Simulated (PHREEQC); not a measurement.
Predominance of As at 25 °C: total As 8e-05 mol/kgw, F 0.016, in an inert sodium salt; pH is set by adding NaOH or an inert acid, and the ionic strength runs from 0.049 to 0.19 mol/kgw over the map. No CO2 enters from the air. The second axis is pe, inside the stability field of water, with full redox equilibrium. The run lets Arsenolite, As_native precipitate or redissolve, and no other solid.  Each point names the form that holds most of the As.

Computed with PHREEQC (ion-association model, wateq4f.dat).

Question: At pe = 12, how does the predominant form change with pH (grid from 1 to 8, step 1)?

Answer: H3AsO4 (aq) at pH 1 to 2; H2AsO4- at pH 3 to 6; HAsO4-2 at pH 7 to 8.

Question: At pe = 9, how does the predominant form change with pH (grid from 1 to 11, step 1)?

Answer: H3AsO4 (aq) at pH 1 to 2; H2AsO4- at pH 3 to 6; HAsO4-2 at pH 7 to 11.

Phases and species missing from the database can't appear, and slow reactions may keep a real system off this map.
